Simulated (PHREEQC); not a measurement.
Synthetic water in mg/L, 25 °C, pH 8.01, pe 9.5:

```
constituent            mg/L
------------------  -------
Na                     15.8
K                   0.00188
Ca                     20.8
Mg                     1.33
Cl                     9.16
S(6) as SO4            41.3
Alkalinity as HCO3     45.1
B                   0.00322
Zn                    0.579
Br                    0.155
Ba                    0.223
```

Valence states are taken as typed.

Model: ion-association model, wateq4f.dat, run in PHREEQC.

No solid was allowed to form.

Q: Order these Zn species by the share of Zn that they hold, largest first: ZnOH+, ZnCO3, Zn+2, Zn(OH)2, ZnHCO3+.

A: Zn+2 (53 %), ZnCO3 (27 %), Zn(OH)2 (5.6 %), ZnOH+ (5.0 %), ZnHCO3+ (3.8 %)

Q: Order these S species by the share of S that they hold, largest first: MgSO4, CaSO4, NaSO4-, SO4-2.

A: SO4-2 (93 %), CaSO4 (5.8 %), MgSO4 (0.71 %), NaSO4- (0.26 %)

The pH is 8.01 and the ionic strength 0.00274 mol/kgw. Examples of supersaturated solids here: Barite. Others may be too. Species that the database lacks are ignored. The database's zinc carbonate complexes are estimates, stronger than later reviews accept.
